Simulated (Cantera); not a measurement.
Source: NASA polynomial tables (part measured, part estimated), evaluated in Cantera. Values are per mole of reaction as written; species without (g) are pure solids or liquids, kept so even where they would boil at 1 bar.

Q: Between 823 and 1823 K, where is each reaction favourable under standard conditions?
- 3 NO(g) + 4 Cr2N = CrO3(g) + 7 CrN

A: 
- 3 NO(g) + 4 Cr2N = CrO3(g) + 7 CrN: ΔG° is -594 kJ at 823 K and -240 kJ at 1823 K; it stays negative (K > 1). ΔH° is -913 kJ and ΔS° -369 J/K at 1823 K.
